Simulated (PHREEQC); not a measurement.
Part of a PHREEQC output (ion-association model, wateq4f.dat) (species under 1e-09 mol/kgw left out):

```
Initial solution 1.

-----------------------------Solution composition------------------------------

	Elements           Molality       Moles

	Cl                1.000e-02   1.000e-02
	Na                2.900e-04   2.900e-04
	S(6)              2.000e-03   2.000e-03
	Zn                2.000e-03   2.000e-03

----------------------------Description of solution----------------------------

                                       pH  =   2.087      Charge balance
                                       pe  =   4.000
                        Activity of water  =   1.000
                 Ionic strength (mol/kgw)  =   1.602e-02
                       Mass of water (kg)  =   1.000e+00
                 Total alkalinity (eq/kg)  =  -9.710e-03
                       Temperature (°C)  =  19.00
                  Electrical balance (eq)  =   2.421e-17
 Percent error, 100*(Cat-|An|)/(Cat+|An|)  =   0.00
                               Iterations  =  10
                                  Total H  = 1.110221e+02
                                  Total O  = 5.551422e+01

----------------------------Distribution of species----------------------------

                                               Log       Log       Log    mole V
   Species          Molality    Activity  Molality  Activity     Gamma  cm³/mol

   H+              9.118e-03   8.191e-03    -2.040    -2.087    -0.047      0.00
   H2O             5.551e+01   9.996e-01     1.744    -0.000     0.000     18.04
Cl            1.000e-02
   Cl-             9.977e-03   8.779e-03    -2.001    -2.057    -0.056     (0)
   ZnCl+           2.285e-05   2.014e-05    -4.641    -4.696    -0.055     (0)
   ZnCl2           1.800e-07   1.807e-07    -6.745    -6.743     0.002     (0)
   ZnCl3-          1.946e-09   1.715e-09    -8.711    -8.766    -0.055     (0)
Na            2.900e-04
   Na+             2.890e-04   2.554e-04    -3.539    -3.593    -0.054     (0)
   NaSO4-          1.036e-06   9.190e-07    -5.984    -6.037    -0.052     (0)
S(6)          2.000e-03
   SO4-2           1.217e-03   7.464e-04    -2.915    -3.127    -0.212     (0)
   HSO4-           5.922e-04   5.232e-04    -3.227    -3.281    -0.054     (0)
   ZnSO4           1.857e-04   1.864e-04    -3.731    -3.730     0.002     (0)
   Zn(SO4)2-2      1.955e-06   1.185e-06    -5.709    -5.926    -0.217     (0)
   NaSO4-          1.036e-06   9.190e-07    -5.984    -6.037    -0.052     (0)
Zn            2.000e-03
   Zn+2            1.789e-03   1.117e-03    -2.747    -2.952    -0.205     (0)
   ZnSO4           1.857e-04   1.864e-04    -3.731    -3.730     0.002     (0)
   ZnCl+           2.285e-05   2.014e-05    -4.641    -4.696    -0.055     (0)
   Zn(SO4)2-2      1.955e-06   1.185e-06    -5.709    -5.926    -0.217     (0)
   ZnCl2           1.800e-07   1.807e-07    -6.745    -6.743     0.002     (0)
   ZnCl3-          1.946e-09   1.715e-09    -8.711    -8.766    -0.055     (0)

------------------------------Saturation indices-------------------------------

  Phase               SI** log IAP   log K(292 K,   1 atm)

  Bianchite        -4.32     -6.08   -1.76  ZnSO4:6H2O
  Goslarite        -4.07     -6.08   -2.01  ZnSO4:7H2O
  H2(g)           -12.17    -15.30   -3.12  H2
  H2O(g)           -1.67     -0.00    1.67  H2O
  Halite           -7.22     -5.65    1.57  NaCl
  Mirabilite       -8.91    -10.31   -1.40  Na2SO4:10H2O
  O2(g)           -60.92    -63.76   -2.85  O2
  Thenardite      -10.14    -10.31   -0.17  Na2SO4
  Zincite(c)      -10.25      1.22   11.47  ZnO
  Zincosite        -9.38     -6.08    3.30  ZnSO4
  Zn(OH)2-a       -11.23      1.22   12.45  Zn(OH)2
  Zn(OH)2-b       -10.53      1.22   11.75  Zn(OH)2
  Zn(OH)2-c       -10.98      1.22   12.20  Zn(OH)2
  Zn(OH)2-e       -10.28      1.22   11.50  Zn(OH)2
  Zn(OH)2-g       -10.49      1.22   11.71  Zn(OH)2
  Zn2(OH)2SO4     -12.36     -4.86    7.50  Zn2(OH)2SO4
  Zn2(OH)3Cl      -16.90     -1.70   15.20  Zn2(OH)3Cl
  Zn3O(SO4)2      -30.89    -10.94   19.95  ZnO:2ZnSO4
  Zn4(OH)6SO4     -30.82     -2.42   28.40  Zn4(OH)6SO4
  Zn5(OH)8Cl2     -40.68     -2.18   38.50  Zn5(OH)8Cl2
  ZnCl2           -14.36     -7.07    7.29  ZnCl2
  ZnMetal         -37.26    -10.95   26.31  Zn
  ZnO(a)          -10.09      1.22   11.31  ZnO
  ZnSO4:H2O        -5.67     -6.08   -0.41  ZnSO4:H2O

**For a gas, SI = log10(fugacity). Fugacity = pressure * phi / 1 atm.
  For ideal gases, phi = 1.
```

Problem. What share of the S does its main species hold, and what mean charge does dissolved S carry?

Solution. SO4-2 holds 61 % of the S; over all its species the charge per S is -1.52.

No solid was allowed to form. Complexes and solids missing from the database can't appear. Rows of some solids may be left out of the saturation table. The pe isn't typed and stays at its default of 4, so the indices of metals, sulfur and redox gases mean little.
